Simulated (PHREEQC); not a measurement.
Part of a PHREEQC output (ion-association model, wateq4f.dat) (species under 1e-09 mol/kgw left out):

```
Initial solution 1.

-----------------------------Solution composition------------------------------

	Elements           Molality       Moles

	B                 8.900e-03   8.900e-03
	C(4)              4.166e-05   4.166e-05  Equilibrium with CO2(g)
	Cl                2.000e-04   2.000e-04
	Na                2.480e-04   2.480e-04

----------------------------Description of solution----------------------------

                                       pH  =   6.687      Charge balance
                                       pe  =   4.000
                        Activity of water  =   1.000
                 Ionic strength (mol/kgw)  =   2.482e-04
                       Mass of water (kg)  =   1.000e+00
                 Total alkalinity (eq/kg)  =   4.800e-05
                       Total CO2 (mol/kg)  =   4.166e-05
                       Temperature (°C)  =  15.00
                  Electrical balance (eq)  =  -5.319e-14
 Percent error, 100*(Cat-|An|)/(Cat+|An|)  =  -0.00
                               Iterations  =  18
                                  Total H  = 1.110391e+02
                                  Total O  = 5.553303e+01

----------------------------Distribution of species----------------------------

                                               Log       Log       Log    mole V
   Species          Molality    Activity  Molality  Activity     Gamma  cm³/mol

   H+              2.092e-07   2.056e-07    -6.679    -6.687    -0.008      0.00
   OH-             2.231e-08   2.192e-08    -7.651    -7.659    -0.008     (0)
   H2O             5.551e+01   9.998e-01     1.744    -0.000     0.000     18.03
B             8.900e-03
   H3BO3           8.879e-03   8.880e-03    -2.052    -2.052     0.000     (0)
   H2BO3-          2.095e-05   2.057e-05    -4.679    -4.687    -0.008     (0)
C(4)          4.166e-05
   HCO3-           2.722e-05   2.675e-05    -4.565    -4.573    -0.008     (0)
   CO2             1.443e-05   1.443e-05    -4.841    -4.841     0.000     (0)
   CO3-2           5.207e-09   4.851e-09    -8.283    -8.314    -0.031     (0)
   NaHCO3          3.664e-09   3.664e-09    -8.436    -8.436     0.000     (0)
Cl            2.000e-04
   Cl-             2.000e-04   1.965e-04    -3.699    -3.707    -0.008     (0)
Na            2.480e-04
   Na+             2.480e-04   2.436e-04    -3.606    -3.613    -0.008     (0)
   NaHCO3          3.664e-09   3.664e-09    -8.436    -8.436     0.000     (0)

------------------------------Saturation indices-------------------------------

  Phase               SI** log IAP   log K(288 K,   1 atm)

  CO2(g)           -3.50     -4.84   -1.34  CO2
  H2(g)           -21.37    -24.48   -3.11  H2
  H2O(g)           -1.78     -0.00    1.78  H2O
  Halite           -8.88     -7.32    1.56  NaCl
  Nahcolite        -7.54     -8.19   -0.64  NaHCO3
  Natron          -13.83    -15.54   -1.71  Na2CO3:10H2O
  O2(g)           -43.95    -46.76   -2.81  O2
  Thermonatrite   -15.74    -15.54    0.20  Na2CO3:H2O
  Trona           -23.39    -23.73   -0.34  NaHCO3:Na2CO3:2H2O

**For a gas, SI = log10(fugacity). Fugacity = pressure * phi / 1 atm.
  For ideal gases, phi = 1.
```

**Question.** What share of the C does its main species hold, and what mean charge does dissolved C carry?

**Answer.** HCO3- holds 65 % of the C; over all its species the charge per C is -0.65.

This is a speciation only: nothing precipitates in the calculation. Rows of some solids may be left out of the saturation table. The pe isn't typed and stays at its default of 4, so the indices of metals, sulfur and redox gases mean little. Solids whose constants lack an enthalpy keep their 25 °C log K in the table.
